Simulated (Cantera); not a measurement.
What does this Cantera script print?

```python
import numpy as np
import cantera as ct

gas = ct.Solution("gri30.yaml")
gas.TPX = 650, 1100000, {'C2H4': 1, 'O2': 1.76, 'N2': 6.64}
inlet = ct.Reservoir(gas, clone=True)
gas.equilibrate("HP")  # start burning
reactor = ct.IdealGasConstPressureReactor(gas, energy="on", clone=False)
exhaust = ct.Reservoir(gas, clone=True)
tau = [0.025, 0.011, 0.0054, 0.0025, 0.0012, 0.00054, 0.00025, 0.00012, 5.5e-05][0]
for a, b in ((inlet, reactor), (reactor, exhaust)):
    ct.MassFlowController(a, b, mdot=lambda t: reactor.mass / tau)
net = ct.ReactorNet([reactor])
show = ['C2H4', 'O2', 'NO2', 'CO', 'CH2O']

rows = []
print(f"{'tau/s':>10s}{'T/K':>9s}" + "".join(f"{s:>11s}" for s in show))
for tau in [0.025, 0.011, 0.0054, 0.0025, 0.0012, 0.00054, 0.00025, 0.00012, 5.5e-05]:
    net.initial_time = 0.0
    net.advance(30 * tau)
    before = gas.X
    net.advance(40 * tau)
    drift = np.max(np.abs(gas.X - before) / (gas.X + 1e-9))
    rows.append([gas.T, *gas[show].X, drift])
    print(f"{tau:10.3e}{gas.T:9.1f}" + "".join(f"{x:11.3e}" for x in gas[show].X))
```

Output:

```
     tau/s      T/K       C2H4         O2        NO2         CO       CH2O
 2.500e-02   2324.7  2.349e-06  2.759e-05  9.445e-10  1.516e-01  6.389e-07
 1.100e-02   2324.1  5.033e-06  5.734e-05  1.351e-09  1.509e-01  1.263e-06
 5.400e-03   2323.5  9.686e-06  1.082e-04  1.823e-09  1.499e-01  2.281e-06
 2.500e-03   2322.7  1.947e-05  2.134e-04  2.493e-09  1.482e-01  4.259e-06
 1.200e-03   2321.2  3.713e-05  4.004e-04  3.352e-09  1.459e-01  7.499e-06
 5.400e-04   2317.4  7.247e-05  7.671e-04  4.664e-09  1.426e-01  1.328e-05
 2.500e-04   2309.7  1.334e-04  1.381e-03  6.451e-09  1.393e-01  2.200e-05
 1.200e-04   2296.4  2.341e-04  2.347e-03  8.727e-09  1.362e-01  3.437e-05
 5.500e-05   2272.6  4.293e-04  4.086e-03  1.173e-08  1.331e-01  5.414e-05
```

Detailed kinetics in Cantera: GRI-Mech 3.0 (53 species, 325 reactions). GRI-Mech 3.0 was tuned for natural gas; its chemistry of ethylene as a main component is partial and can be far from experiment.
